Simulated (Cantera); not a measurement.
Source: NASA polynomial tables (part measured, part estimated), evaluated in Cantera. Values are per mole of reaction as written; species without (g) are pure solids or liquids, kept so even where they would boil at 1 bar.

Si3N4 + CO2(g) → Si + Si2C(g) + 2 N2O(g), with ΔH° = 1837.0 kJ and ΔS° = 374.4 J/K at 300 K.

How far is the shortcut ΔG° ≈ ΔH°(300 K) − T·ΔS°(300 K) from the full temperature-dependent value at 1250, 1325, 1400, 1475, 1550, 1625, 1700, 1775 K?


```csv
T (K),shortcut (kJ),full (kJ),difference (kJ),difference in log10 K,condensed phases
1250,1369.0,1368.5,0.5,-0.02,"Si3N4(s), Si(s)"
1325,1340.9,1340.9,0.0,0.00,"Si3N4(s), Si(s)"
1400,1312.9,1313.4,-0.6,0.02,"Si3N4(s), Si(s)"
1475,1284.8,1286.1,-1.3,0.05,"Si3N4(s), Si(s)"
1550,1256.7,1258.8,-2.1,0.07,"Si3N4(s), Si(s)"
1625,1228.6,1231.7,-3.1,0.10,"Si3N4(s), Si(s)"
1700,1200.5,1204.4,-3.8,0.12,"Si3N4(s), Si(l)"
1775,1172.5,1175.2,-2.8,0.08,"Si3N4(s), Si(l)"
```
The shortcut ignores heat capacities and the phase changes listed.
